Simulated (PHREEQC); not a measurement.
PHREEQC input (ion-association model, wateq4f.dat):

```
SOLUTION_MASTER_SPECIES
  Tma  Tma+  0  Tma  74.145  # tetramethylammonium, taken as a free cation
SOLUTION_SPECIES
  Tma+ = Tma+
    -log_k 0
    -gamma 4.0 0
SOLUTION 1
  temp 25
  units mmol/kgw
  pH 7 charge
  Tma 41
END
```

Output:

```
Initial solution 1.

-----------------------------Solution composition------------------------------

	Elements           Molality       Moles

	Tma               4.100e-02   4.100e-02

----------------------------Description of solution----------------------------

                                       pH  =  12.529      Charge balance
                                       pe  =   4.000
                        Activity of water  =   0.999
                 Ionic strength (mol/kgw)  =   4.100e-02
                       Mass of water (kg)  =   1.000e+00
                 Total alkalinity (eq/kg)  =   4.100e-02
                       Temperature (°C)  =  25.00
                  Electrical balance (eq)  =  -1.279e-12
 Percent error, 100*(Cat-|An|)/(Cat+|An|)  =  -0.00
                               Iterations  =   7
                                  Total H  = 1.110534e+02
                                  Total O  = 5.554722e+01

----------------------------Distribution of species----------------------------

                                               Log       Log       Log    mole V
   Species          Molality    Activity  Molality  Activity     Gamma  cm³/mol

   OH-             4.100e-02   3.381e-02    -1.387    -1.471    -0.084     (0)
   H+              3.431e-13   2.957e-13   -12.465   -12.529    -0.065      0.00
   H2O             5.551e+01   9.986e-01     1.744    -0.001     0.000     18.07
H(0)          1.226e-36
   H2              6.132e-37   6.190e-37   -36.212   -36.208     0.004     (0)
O(0)          2.149e-20
   O2              1.075e-20   1.085e-20   -19.969   -19.965     0.004     (0)
Tma           4.100e-02
   Tma+            4.100e-02   3.398e-02    -1.387    -1.469    -0.082     (0)

------------------------------Saturation indices-------------------------------

  Phase               SI** log IAP   log K(298 K,   1 atm)

  H2(g)           -33.06    -36.21   -3.15  H2
  H2O(g)           -1.51     -0.00    1.51  H2O
  O2(g)           -17.07    -19.96   -2.89  O2

**For a gas, SI = log10(fugacity). Fugacity = pressure * phi / 1 atm.
  For ideal gases, phi = 1.
```

No solid was allowed to form. Complexes and solids missing from the database can't appear. (CH3)4N+ isn't in the database: it is added as a free cation with an ion size of 4 Å. Rows of some solids may be left out of the saturation table. The pe isn't typed and stays at its default of 4, so the indices of metals, sulfur and redox gases mean little.
